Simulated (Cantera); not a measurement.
Charge: 1 mol Si, a varied amount of CO2, 5.5 mol N2, held at 50.0 Pa.

These are equilibrium values from Cantera (NASA tables, ideal gas, pure condensed phases), not measurements of a reactor. Candidate condensed phases: C, Si, SiC, SiO2, Si2N2O, Si3N4; 34 gas species. N2 is the only nitrogen source here; it is nearly inert below about 1500 K, so the nitride shown seldom forms there in practice. Mutual solubility and eutectic melting of coexisting phases are not modelled. The tables hold silica as quartz up to 1696 K and as liquid above; real silica turns to tridymite and cristobalite and melts near 1996 K. Rates play no part.

Stable condensed phases, one row left out:

```
T in °C \ n(CO2) in mol
         0.24 0.33 0.42 0.51  0.6 0.69 0.78 0.87 0.96  1.1  1.2
   1677     A    B    B    B    B    B    B    C    C    C    D
   1577     A    A    B    B    B    B    B    B    B    D    D
   1477     A    A    B    B    B    B    B    B    B    D    D
   1277     E    E    E    E    F    F    F    F    F    D    D
   1177     E    E    E    F    G    G    G    G    G    G    G
   1077     E    H    H    G    G    G    G    G    G    G    G
    977     I    H    H    G    G    G    G    G    G    G    G
    877     J    H    H    G    G    G    G    G    G    G    G
    777     J    H    H    G    G    G    G    G    G    K    K
```

A: Si + SiC; B: SiC; C: gas only; D: SiO2; E: SiC + Si2N2O; F: Si2N2O; G: SiO2 + Si2N2O; H: C + Si2N2O; I: C + SiC + Si2N2O; J: C + Si2N2O + Si3N4; K: C + SiO2 + Si2N2O.

### Question
Give the row for 1377 °C.

### Answer
0.24: Si + SiC + Si2N2O; 0.33: SiC + Si2N2O; 0.42: SiC; 0.51: SiC; 0.6: SiC; 0.69: SiC; 0.78: SiC; 0.87: SiC; 0.96: SiC; 1.1: SiO2; 1.2: SiO2.
